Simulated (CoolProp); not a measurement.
A single-stage vapour-compression cycle with the fluid: evaporating at 261.15 K (dew point), condensing at 308.15 K (bubble point), superheat 10 K, subcooling 0 K, compressor efficiency 0.8, no pressure losses. The same conditions are run with several fluids, on thermodynamics alone (safety and materials aside).

Model: reference Helmholtz-energy equation of state of each fluid (R245fa: Akasaka 2015; R141b: Lemmon 2006; R1132(E): Akasaka 2024; n-perfluoropentane: Gao 2022; R1123: Akasaka 2020; R1336mzz(E): Akasaka 2023), in CoolProp.

**Question.** Rank R245fa, R141b, R1132(E), n-perfluoropentane, R1123, R1336mzz(E) by cooling COP, highest first.

**Answer.** R141b (3.84), R245fa (3.69), R1336mzz(E) (3.50), R1132(E) (3.32), n-perfluoropentane (3.15), R1123 (3.02)

```
fluid               pressure ratio  discharge temperature (K)  refrigerating effect (kJ/kg)  volumetric capacity (kJ/m³)
------------------  --------------  -------------------------  ----------------------------  ---------------------------
R245fa                        7.09                      325.0                           158                          286
R141b                         7.12                      340.3                           197                          162
R1132(E)                      3.86                      346.3                           190                         3300
n-perfluoropentane            7.52                      308.1                          61.4                          131
R1123                         3.59                      336.6                           119                         3730
R1336mzz(E)                   6.47                      316.2                           113                          354
```

The compression ends wet for: n-perfluoropentane.
